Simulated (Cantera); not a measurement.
Cantera run:

```python
import numpy as np
import cantera as ct

gas_names = [...]  # 118 gases of nasa_gas.yaml made of C, Cl, F, H
cond_names = """
    C(gr) C6H6(L) C7H8(L) C8H18(L),n-octa
""".split()


# ... load() reads the species with a 1 bar reference pressure and builds the phases ...
atoms = {
    'C2F6': {'C': 2, 'F': 6},
    'HCl': {'H': 1, 'CL': 1},
}
top_T = {'C(gr)': 4500}  # K; cautious upper limits of use, not melting points


# ... equilibrate(T, P, feed) seeds the gas with the atoms and calls Mixture.equilibrate('TP', solver="vcs", rtol=1e-11, max_steps=5000) ...
results = []
feed = {'C2F6': 1, 'HCl': 0.11}  # mol
T = 3323.15  # K
P = 13000  # Pa
mix = equilibrate(T, P, feed)
results.append((T, P, feed, dict(zip(mix.species_names, mix.species_moles))))
x = sorted(zip(gas.X, gas.species_names), reverse=True)
print(f"T = {T:g} K  P = {P:g} Pa  gas = {mix.phase_moles(0):.4g} mol")
print("   x: " + "  ".join(f"{s} {v:.3e}" for v, s in x if v > 1e-05))
print("   condensed (mol): " + ("  ".join(f"{mix.phase(i).name} {mix.phase_moles(i):.4g}"
      for i in range(1, mix.n_phases) if mix.phase_moles(i) > 1e-12) or "none"))
```

It prints:

```
T = 3323.15 K  P = 13000 Pa  gas = 5.907 mol
   x: F 7.051e-01  CF 1.299e-01  CF2 8.068e-02  C3 3.544e-02  CL 1.860e-02  HF 1.829e-02  C 5.451e-03  C2 4.390e-03  C5 1.198e-03  H 3.145e-04  CF3 2.679e-04  C4 2.422e-04  C2F2 9.066e-05  CF4 1.826e-05  CLF 1.027e-05
   condensed (mol): none
```

Equilibrium computed with Cantera from the NASA thermochemical tables; the gas is ideal and each condensed phase is pure. The feed counts by its element totals alone.
